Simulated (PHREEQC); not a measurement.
A made-up water analysis in mg/L, 65 °C, pH 4.13, pe 8.3:

```json
[
 {"constituent": "Na", "mg/L": "225"},
 {"constituent": "K", "mg/L": "4.13"},
 {"constituent": "Ca", "mg/L": "43.2"},
 {"constituent": "Mg", "mg/L": "53.3"},
 {"constituent": "Cl", "mg/L": "58"},
 {"constituent": "S(6) as SO4", "mg/L": "729"},
 {"constituent": "Cu(2)", "mg/L": "3.15"},
 {"constituent": "Cd", "mg/L": "2.05"},
 {"constituent": "Sr", "mg/L": "25.4"},
 {"constituent": "Br", "mg/L": "0.351"},
 {"constituent": "Fe(3)", "mg/L": "5.14"}
]
```

Valence states are taken as typed.

All values are PHREEQC results (ion-association model, wateq4f.dat), not measurements.

Each row changes one thing in this solution. No solid was allowed to form.

```
case                                             ionic strength (mol/kgw)  SO4-2 (mol/kgw)  MgSO4 (mol/kgw)  Mg+2 (mol/kgw)  Ca+2 (mol/kgw)  CaSO4 (mol/kgw)  SI of Gypsum (CaSO4:2H2O)
-----------------------------------------------  ------------------------  ---------------  ---------------  --------------  --------------  ---------------  -------------------------
as made                                                            0.0215          0.00575          0.00111         0.00108        0.000728         0.000351                      -1.22
all concentrations times 2 at the same typed pH                    0.0405           0.0108          0.00257         0.00184         0.00131         0.000851                      -0.84
K from 4.13 to 2.06 mg/L                                           0.0215          0.00575          0.00111         0.00108        0.000727         0.000351                      -1.22
```

Species that the database lacks are ignored. Some of these states are supersaturated (in Jarosite-K, Celestite, for instance). Constants without temperature data keep their 25 °C values here.
